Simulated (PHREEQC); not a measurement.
Na2SO4 is added in steps, without added water, to 1 kg of water holding 0.054 mol/kgw H3PO4, 0.00029 mol/kgw HCl and 2.2e-05 mol/kgw H4SiO4, at 60 °C. O2 is buffered at 0.21 atm. CO2 from the air is kept out. Solids allowed: SiO2(a), Halite, Mirabilite. Others were left out.

Base run: PHREEQC, ion-association model, wateq4f.dat. Each further column changes one thing. The table gives pH.

```
Na2SO4 added (mol)  base  diluted 10-fold with water  temperature from 60 to 15 °C  HCl from 0.00029 to 0.0029 mol/kgw  no solid may form
------------------  ----  --------------------------  ----------------------------  ----------------------------------  -----------------
0                   1.86                        2.50                          1.77                                1.82               1.86
0.011               1.97                        2.75                          1.84                                1.93               1.97
0.0165              2.01                        2.81                          1.86                                1.97               2.01
0.0275              2.07                        2.91                          1.90                                2.04               2.07
0.0385              2.13                        2.98                          1.93                                2.09               2.13
0.044               2.15                        3.00                          1.94                                2.11               2.15
0.055               2.18                        3.05                          1.97                                2.15               2.18
0.066               2.22                        3.09                          1.99                                2.18               2.22
0.0715              2.23                        3.10                          2.00                                2.20               2.23
0.0825              2.26                        3.13                          2.01                                2.23               2.26
0.0935              2.28                        3.16                          2.03                                2.25               2.28
0.099               2.29                        3.17                          2.03                                2.26               2.29
0.11                2.31                        3.19                          2.05                                2.28               2.31
```

H3PO4, which wateq4f.dat lacks, is added to it with the constant of phreeqc.dat. Away from 25 °C the constants follow the database's enthalpies or fits; those with neither stay at their 25 °C values.
